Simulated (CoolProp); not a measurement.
CHF3 (R23) at 181.91 K and 6.67 MPa flows at 0.36 m/s in a round tube of 4.6 mm bore and 15 µm roughness, fully developed (64/Re and Nu = 3.66 if laminar; Colebrook and Gnielinski if turbulent). Each further row changes one setting.

Model: reference Helmholtz-energy equation of state, Penoncello 2003, in CoolProp.

```csv
case,Reynolds number,Darcy friction factor,pressure drop (Pa/m),heat-transfer coefficient (W/(m² K)),mass flow (kg/h)
as stated,6540,…,811,1330,32.2
velocity 0.72 m/s,13100,…,…,2630,64.4
diameter 9.2 mm,13100,0.0315,331,…,…
```

Some entries are withheld; supply them.


- as stated, Darcy friction factor: 0.0385
- velocity 0.72 m/s, Darcy friction factor: 0.0339
- velocity 0.72 m/s, pressure drop (Pa/m): 2850
- diameter 9.2 mm, heat-transfer coefficient (W/(m² K)): 1240
- diameter 9.2 mm, mass flow (kg/h): 129

Viscosity comes from a separate model (Shan 2000). Thermal conductivity comes from a separate model (Shan 2000).
